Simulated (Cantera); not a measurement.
# Ignition delay

Mixture: C2H4 : O2 : N2 = 1 : 1.5 : 5.64 (molar parts), equivalence ratio 2.0, at 34.0 bar, adiabatic and at constant volume. Ignition delay is the time to a rise of 400 K.

Model: GRI-Mech 3.0 (53 species, 325 reactions), integrated in Cantera. GRI-Mech 3.0 was tuned for natural gas; its chemistry of ethylene as a main component is partial and can be far from experiment. The pressure lies above the range GRI-Mech 3.0 was tuned for (to about 10 atm).

```json
[
 {"T0 (K)": "1223", "delay (ms)": "0.514"},
 {"T0 (K)": "1298", "delay (ms)": "0.115"},
 {"T0 (K)": "1373", "delay (ms)": "0.0273"},
 {"T0 (K)": "1448", "delay (ms)": "0.00777"},
 {"T0 (K)": "1523", "delay (ms)": "0.00274"},
 {"T0 (K)": "1598", "delay (ms)": "0.00129"},
 {"T0 (K)": "1673", "delay (ms)": "0.000765"},
 {"T0 (K)": "1748", "delay (ms)": "0.000520"},
 {"T0 (K)": "1823", "delay (ms)": "0.000385"}
]
```

* **apparent activation energy between 1673 and 1823 K**: 120 kJ/mol
